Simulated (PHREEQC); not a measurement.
Part of a PHREEQC output (Pitzer model, pitzer.dat) (species under 1e-09 mol/kgw left out):

```
Initial solution 1.

-----------------------------Solution composition------------------------------

	Elements           Molality       Moles

	Cl                6.570e-03   6.570e-03
	Mn                4.200e-04   4.200e-04
	Na                1.700e-04   1.700e-04
	S(6)              4.200e-04   4.200e-04

----------------------------Description of solution----------------------------

                                       pH  =   2.240      Charge balance
                                       pe  =   4.000
    Specific Conductance (µS/cm,  20°C)  = 2336
                        Density (g/cm³)  =   0.99839
                               Volume (L)  =   1.00192
                        Activity of water  =   1.000
                 Ionic strength (mol/kgw)  =   8.035e-03
                       Mass of water (kg)  =   1.000e+00
                 Total alkalinity (eq/kg)  =  -6.400e-03
                       Temperature (°C)  =  20.00
                  Electrical balance (eq)  =  -4.950e-15
 Percent error, 100*(Cat-|An|)/(Cat+|An|)  =  -0.00
                               Iterations  =  16
                         Gamma iterations  =   3
                      Osmotic coefficient  =   0.96622
                         Density of water  =   0.99820
                                  Total H  = 1.110188e+02
                                  Total O  = 5.550790e+01

----------------------------Distribution of species----------------------------

                                                    MacInnes  MacInnes
                                MacInnes       Log       Log       Log    mole V
   Species          Molality    Activity  Molality  Activity     Gamma  cm³/mol

   H+              6.293e-03   5.755e-03    -2.201    -2.240    -0.039      0.00
   H2O             5.551e+01   9.998e-01     1.744    -0.000     0.000     18.05
Cl            6.570e-03
   Cl-             6.570e-03   5.981e-03    -2.182    -2.223    -0.041     17.96
Mn            4.200e-04
   Mn+2            4.200e-04   2.855e-04    -3.377    -3.544    -0.168    -20.09
Na            1.700e-04
   Na+             1.700e-04   1.554e-04    -3.770    -3.809    -0.039     -1.68
S(6)          4.200e-04
   SO4-2           3.127e-04   2.048e-04    -3.505    -3.689    -0.184     13.97
   HSO4-           1.073e-04   9.783e-05    -3.970    -4.010    -0.040     39.96

------------------------------Saturation indices-------------------------------

  Phase               SI** log IAP   log K(293 K,   1 atm)

  H2O(g)           -1.63     -0.00    1.63  H2O
  Halite           -7.60     -6.03    1.57  NaCl
  Mirabilite       -9.84    -11.31   -1.46  Na2SO4:10H2O
  Thenardite      -11.03    -11.31   -0.28  Na2SO4

**For a gas, SI = log10(fugacity). Fugacity = pressure * phi / 1 atm.
  For ideal gases, phi = 1.
```

What share of the S does its main species hold, and what mean charge does dissolved S carry?

SO4-2 holds 74 % of the S; over all its species the charge per S is -1.74.

No solid was allowed to form. Species that the database lacks are ignored. Rows of some solids may be left out of the saturation table. The pe isn't typed and stays at its default of 4, so the indices of metals, sulfur and redox gases mean little.
